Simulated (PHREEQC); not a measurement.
Part of a PHREEQC output (ion-association model, phreeqc.dat) (species under 1e-09 mol/kgw left out):

```
Initial solution 1.

-----------------------------Solution composition------------------------------

	Elements           Molality       Moles

	Br                6.380e-06   6.380e-06
	Ca                6.340e-03   6.340e-03
	Cl                5.234e-03   5.234e-03  Charge balance
	F                 7.220e-05   7.220e-05
	K                 6.920e-03   6.920e-03
	Mg                1.130e-03   1.130e-03
	Na                1.540e-02   1.540e-02
	S(6)              1.720e-02   1.720e-02
	Zn                5.600e-04   5.600e-04

----------------------------Description of solution----------------------------

                                       pH  =   3.150
                                       pe  =   8.100
    Specific Conductance (µS/cm,  20°C)  = 3371
                        Density (g/cm³)  =   1.00070
                               Volume (L)  =   1.00208
                        Activity of water  =   0.999
                 Ionic strength (mol/kgw)  =   5.163e-02
                       Mass of water (kg)  =   1.000e+00
                 Total alkalinity (eq/kg)  =  -1.332e-03
                       Temperature (°C)  =  20.00
                  Electrical balance (eq)  =  -8.181e-17
 Percent error, 100*(Cat-|An|)/(Cat+|An|)  =  -0.00
                               Iterations  =   9
                                  Total H  = 1.110138e+02
                                  Total O  = 5.557502e+01

----------------------------Distribution of species----------------------------

                                               Log       Log       Log    mole V
   Species          Molality    Activity  Molality  Activity     Gamma  cm³/mol

   H+              8.295e-04   7.079e-04    -3.081    -3.150    -0.069      0.00
   H2O             5.551e+01   9.991e-01     1.744    -0.000     0.000     18.05
Br            6.380e-06
   Br-             6.380e-06   5.139e-06    -5.195    -5.289    -0.094     24.48
Ca            6.340e-03
   Ca+2            4.255e-03   2.006e-03    -2.371    -2.698    -0.326    -17.70
   CaSO4           2.074e-03   2.099e-03    -2.683    -2.678     0.005      7.30
   CaHSO4+         1.111e-05   9.118e-06    -4.954    -5.040    -0.086     (0)
Cl            5.234e-03
   Cl-             5.232e-03   4.257e-03    -2.281    -2.371    -0.090     18.08
   ZnCl+           1.703e-06   1.389e-06    -5.769    -5.857    -0.089    -19.23
   ZnCl2           5.992e-09   6.064e-09    -8.222    -8.217     0.005    112.53
F             7.220e-05
   F-              3.997e-05   3.240e-05    -4.398    -4.489    -0.091     -1.21
   HF              3.110e-05   3.147e-05    -4.507    -4.502     0.005     12.26
   MgF+            8.118e-07   6.659e-07    -6.091    -6.177    -0.086    -10.44
   NaF             2.272e-07   2.299e-07    -6.644    -6.638     0.005      7.06
   ZnF+            7.935e-08   6.512e-08    -7.100    -7.186    -0.086     (0)
   HF2-            4.572e-09   3.752e-09    -8.340    -8.426    -0.086     21.99
K             6.920e-03
   K+              6.663e-03   5.411e-03    -2.176    -2.267    -0.090      8.99
   KSO4-           2.568e-04   2.126e-04    -3.590    -3.672    -0.082     34.14
Mg            1.130e-03
   Mg+2            7.057e-04   3.410e-04    -3.151    -3.467    -0.316    -21.14
   MgSO4           4.235e-04   4.286e-04    -3.373    -3.368     0.005      5.63
   MgF+            8.118e-07   6.659e-07    -6.091    -6.177    -0.086    -10.44
Na            1.540e-02
   Na+             1.496e-02   1.233e-02    -1.825    -1.909    -0.084     -1.48
   NaSO4-          4.416e-04   3.657e-04    -3.355    -3.437    -0.082     15.58
   NaF             2.272e-07   2.299e-07    -6.644    -6.638     0.005      7.06
S(6)          1.720e-02
   SO4-2           1.328e-02   6.111e-03    -1.877    -2.214    -0.337     14.50
   CaSO4           2.074e-03   2.099e-03    -2.683    -2.678     0.005      7.30
   HSO4-           4.606e-04   3.780e-04    -3.337    -3.423    -0.086     40.08
   NaSO4-          4.416e-04   3.657e-04    -3.355    -3.437    -0.082     15.58
   MgSO4           4.235e-04   4.286e-04    -3.373    -3.368     0.005      5.63
   KSO4-           2.568e-04   2.126e-04    -3.590    -3.672    -0.082     34.14
   ZnSO4           2.064e-04   2.089e-04    -3.685    -3.680     0.005     22.58
   Zn(SO4)2-2      2.379e-05   1.079e-05    -4.624    -4.967    -0.343    -16.52
   CaHSO4+         1.111e-05   9.118e-06    -4.954    -5.040    -0.086     (0)
Zn            5.600e-04
   Zn+2            3.280e-04   1.517e-04    -3.484    -3.819    -0.335    -24.52
   ZnSO4           2.064e-04   2.089e-04    -3.685    -3.680     0.005     22.58
   Zn(SO4)2-2      2.379e-05   1.079e-05    -4.624    -4.967    -0.343    -16.52
   ZnCl+           1.703e-06   1.389e-06    -5.769    -5.857    -0.089    -19.23
   ZnF+            7.935e-08   6.512e-08    -7.100    -7.186    -0.086     (0)
   ZnCl2           5.992e-09   6.064e-09    -8.222    -8.217     0.005    112.53

------------------------------Saturation indices-------------------------------

  Phase               SI** log IAP   log K(293 K,   1 atm)

  Fluorite         -1.02    -11.68  -10.66  CaF2
  Gypsum           -0.33     -4.91   -4.58  CaSO4:2H2O
  H2(g)           -22.54    -25.63   -3.09  H2
  H2O(g)           -1.63     -0.00    1.63  H2O
  Halite           -5.85     -4.28    1.57  NaCl
  O2(g)           -39.91    -42.77   -2.85  O2
  Sylvite          -5.51     -4.64    0.87  KCl
  Zn(OH)2(e)       -9.02      2.48   11.50  Zn(OH)2

**For a gas, SI = log10(fugacity). Fugacity = pressure * phi / 1 atm.
  For ideal gases, phi = 1.
```

Question: What share of the Zn does its main species hold, and what mean charge does dissolved Zn carry?

Answer: Zn+2 holds 59 % of the Zn; over all its species the charge per Zn is 1.09.

This is a speciation only: nothing precipitates in the calculation. Rows of some solids may be left out of the saturation table.
